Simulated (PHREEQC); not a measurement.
Part of a PHREEQC output (ion-association model, wateq4f.dat) (species under 1e-09 mol/kgw left out):

```
Initial solution 1.

-----------------------------Solution composition------------------------------

	Elements           Molality       Moles

	Ca                1.188e-02   1.188e-02
	Cl                4.964e-03   4.964e-03
	K                 3.171e-07   3.171e-07
	Mg                1.415e-04   1.415e-04
	Mn(2)             4.314e-06   4.314e-06
	Na                2.787e-03   2.787e-03  Charge balance
	S(6)              2.061e-02   2.061e-02

----------------------------Description of solution----------------------------

                                       pH  =   2.060
                                       pe  =   9.600
                        Activity of water  =   0.999
                 Ionic strength (mol/kgw)  =   4.551e-02
                       Mass of water (kg)  =   1.000e+00
                 Total alkalinity (eq/kg)  =  -1.936e-02
                       Temperature (°C)  =  60.00
                  Electrical balance (eq)  =   6.592e-16
 Percent error, 100*(Cat-|An|)/(Cat+|An|)  =   0.00
                               Iterations  =   9
                                  Total H  = 1.110318e+02
                                  Total O  = 5.558866e+01

----------------------------Distribution of species----------------------------

                                               Log       Log       Log    mole V
   Species          Molality    Activity  Molality  Activity     Gamma  cm³/mol

   H+              1.025e-02   8.710e-03    -1.989    -2.060    -0.071      0.00
   H2O             5.551e+01   9.992e-01     1.744    -0.000     0.000     18.32
Ca            1.188e-02
   Ca+2            8.003e-03   3.693e-03    -2.097    -2.433    -0.336     (0)
   CaSO4           3.486e-03   3.522e-03    -2.458    -2.453     0.005     (0)
   CaHSO4+         3.873e-04   3.158e-04    -3.412    -3.501    -0.089     (0)
Cl            4.964e-03
   Cl-             4.964e-03   4.012e-03    -2.304    -2.397    -0.093     (0)
   MnCl+           2.619e-08   2.149e-08    -7.582    -7.668    -0.086     (0)
K             3.171e-07
   K+              3.042e-07   2.458e-07    -6.517    -6.609    -0.093     (0)
   KSO4-           1.292e-08   1.064e-08    -7.889    -7.973    -0.084     (0)
Mg            1.415e-04
   Mg+2            7.541e-05   3.564e-05    -4.123    -4.448    -0.325     (0)
   MgSO4           6.609e-05   6.678e-05    -4.180    -4.175     0.005     (0)
Mn(2)         4.314e-06
   Mn+2            2.787e-06   1.315e-06    -5.555    -5.881    -0.326     (0)
   MnSO4           1.501e-06   1.516e-06    -5.824    -5.819     0.005     (0)
   MnCl+           2.619e-08   2.149e-08    -7.582    -7.668    -0.086     (0)
Na            2.787e-03
   Na+             2.728e-03   2.232e-03    -2.564    -2.651    -0.087     (0)
   NaSO4-          5.906e-05   4.866e-05    -4.229    -4.313    -0.084     (0)
S(6)          2.061e-02
   HSO4-           8.714e-03   7.113e-03    -2.060    -2.148    -0.088     (0)
   SO4-2           7.898e-03   3.567e-03    -2.102    -2.448    -0.345     (0)
   CaSO4           3.486e-03   3.522e-03    -2.458    -2.453     0.005     (0)
   CaHSO4+         3.873e-04   3.158e-04    -3.412    -3.501    -0.089     (0)
   MgSO4           6.609e-05   6.678e-05    -4.180    -4.175     0.005     (0)
   NaSO4-          5.906e-05   4.866e-05    -4.229    -4.313    -0.084     (0)
   MnSO4           1.501e-06   1.516e-06    -5.824    -5.819     0.005     (0)
   KSO4-           1.292e-08   1.064e-08    -7.889    -7.973    -0.084     (0)

------------------------------Saturation indices-------------------------------

  Phase               SI** log IAP   log K(333 K,   1 atm)

  Birnessite      -22.04     21.56   43.60  MnO2
  Brucite         -15.08     -0.33   14.75  Mg(OH)2
  Epsomite         -4.98     -6.90   -1.92  MgSO4:7H2O
  Gypsum           -0.23     -4.88   -4.65  CaSO4:2H2O
  H2(g)           -23.32    -26.61   -3.29  H2
  H2O(g)           -0.70     -0.00    0.70  H2O
  Halite           -6.70     -5.05    1.65  NaCl
  Hausmannite     -35.24     18.04   53.28  Mn3O4
  Manganite       -15.44      9.90   25.34  MnOOH
  Mirabilite       -8.10     -7.75    0.35  Na2SO4:10H2O
  MnCl2:4H2O      -14.72    -10.68    4.05  MnCl2:4H2O
  MnSO4            -9.81     -8.33    1.48  MnSO4
  Nsutite         -21.01     21.56   42.56  MnO2
  O2(g)           -26.00    -29.06   -3.06  O2
  Portlandite     -18.73      1.69   20.41  Ca(OH)2
  Pyrochroite     -16.96     -1.76   15.20  Mn(OH)2
  Pyrolusite      -14.81     21.56   36.37  MnO2
  Thenardite       -7.53     -7.75   -0.22  Na2SO4

**For a gas, SI = log10(fugacity). Fugacity = pressure * phi / 1 atm.
  For ideal gases, phi = 1.
```

### Question
What share of the S does its main species hold, and what mean charge does dissolved S carry?

### Answer
HSO4- holds 42 % of the S; over all its species the charge per S is -1.17.

This is a speciation only: nothing precipitates in the calculation. Complexes and solids missing from the database can't appear. Constants without temperature data keep their 25 °C values here. Rows of some solids may be left out of the saturation table. Solids whose constants lack an enthalpy keep their 25 °C log K in the table.
